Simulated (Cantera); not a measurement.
Standard-state values (1 bar) from the NASA 1993 polynomials, evaluated with Cantera. Values are per mole of reaction as written; species without (g) are pure solids or liquids, kept so even where they would boil at 1 bar.

2 Ni + NiS2 ⇌ Ni3S2, with ΔH° = -85.0 kJ and ΔS° = 2.1 J/K at 300 K.

Problem. How far is the shortcut ΔG° ≈ ΔH°(300 K) − T·ΔS°(300 K) from the full temperature-dependent value at 523, 548, 573, 598, 623, 648, 673, 698, 723, 748 K?

Solution. 
| T (K) | shortcut (kJ) | full (kJ) | difference (kJ) | difference in log10 K |
|---|---|---|---|---|
| 523 | -86.1 | -85.8 | -0.2 | 0.02 |
| 548 | -86.1 | -85.8 | -0.3 | 0.03 |
| 573 | -86.2 | -85.8 | -0.3 | 0.03 |
| 598 | -86.2 | -85.8 | -0.4 | 0.03 |
| 623 | -86.3 | -85.8 | -0.5 | 0.04 |
| 648 | -86.3 | -85.8 | -0.5 | 0.04 |
| 673 | -86.4 | -85.8 | -0.6 | 0.05 |
| 698 | -86.4 | -85.7 | -0.7 | 0.05 |
| 723 | -86.5 | -85.7 | -0.8 | 0.06 |
| 748 | -86.6 | -85.7 | -0.9 | 0.06 |
The shortcut ignores the heat-capacity change of the reaction.
